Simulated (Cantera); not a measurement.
Source: NASA polynomial tables (part measured, part estimated), evaluated in Cantera. Values are per mole of reaction as written; species without (g) are pure solids or liquids, kept so even where they would boil at 1 bar. The tables hold silica as quartz up to 1696 K and as liquid above; real silica melts near 1996 K as cristobalite.

a) Si + O₂(g) = SiO₂
b) 1.5 Fe + O₂(g) = 0.5 Fe₃O₄
c) Ti + O₂(g) = TiO₂
d) 2 Ti + O₂(g) = 2 TiO(g)

Order these by ΔG° at 850 K, most negative first.

c (-789 kJ), a (-757 kJ), b (-419 kJ), d (-56 kJ)
